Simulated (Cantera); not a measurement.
A Cantera script and what it prints.

```python
import numpy as np
import cantera as ct

gas_names = [...]  # 93 gases of nasa_gas.yaml made of C, H, N, Ti
cond_names = """
    C(gr) C6H6(L) C7H8(L) C8H18(L),n-octa Ti(a) Ti(b) Ti(L) TiC(s) TiC(L) TiN(s) TiN(L)
""".split()


# ... load() reads the species with a 1 bar reference pressure and builds the phases ...
atoms = {
    'Ti': {'Ti': 1},
    'C3H8': {'C': 3, 'H': 8},
    'N2': {'N': 2},
    'NH3': {'N': 1, 'H': 3},
}
top_T = {'C(gr)': 4500}  # K; cautious upper limits of use, not melting points


# ... equilibrate(T, P, feed) seeds the gas with the atoms and calls Mixture.equilibrate('TP', solver="vcs", rtol=1e-11, max_steps=5000) ...
results = []
feed = {'Ti': 1, 'C3H8': 0.065, 'N2': 2.2, 'NH3': 14}  # mol
T = 1573  # K
P = 10000  # Pa
mix = equilibrate(T, P, feed)
results.append((T, P, feed, dict(zip(mix.species_names, mix.species_moles))))
print(gas.report(threshold=0.0001))
for i in range(1, mix.n_phases):
    print(f"{mix.phase(i).name:16s} {mix.phase_moles(i):12.5e} mol")
```

It prints:

```
       temperature   1573 K
          pressure   10000 Pa
           density   0.0073226 kg/m^3
  mean mol. weight   9.5769 kg/kmol
   phase of matter   gas

                          1 kg             1 kmol
                     ---------------   ---------------
          enthalpy        4.1243e+06        3.9498e+07  J
   internal energy        2.7586e+06        2.6419e+07  J
           entropy             23289        2.2304e+05  J/K
    Gibbs function       -3.2509e+07       -3.1134e+08  J
 heat capacity c_p            3482.5             33351  J/K
 heat capacity c_v            2614.3             25037  J/K

                      mass frac. Y      mole frac. X     chem. pot. / RT
                     ---------------   ---------------   ---------------
                 H        1.1395e-05        0.00010826           -10.694
               HCN         0.0022096          0.000783           -27.824
                H2           0.14925           0.70899           -21.389
                N2           0.84829              0.29             -29.7
     [  +89 minor]        0.00024495        0.00012551

C(gr)             1.67386e-01 mol
Ti(b)             0.00000e+00 mol
TiC(s)            0.00000e+00 mol
TiN(s)            1.00000e+00 mol
```

Cantera equilibrium calculation (NASA polynomials, part measured and part estimated; ideal gas, pure solids and liquids). TiN: taken at fixed stoichiometry.
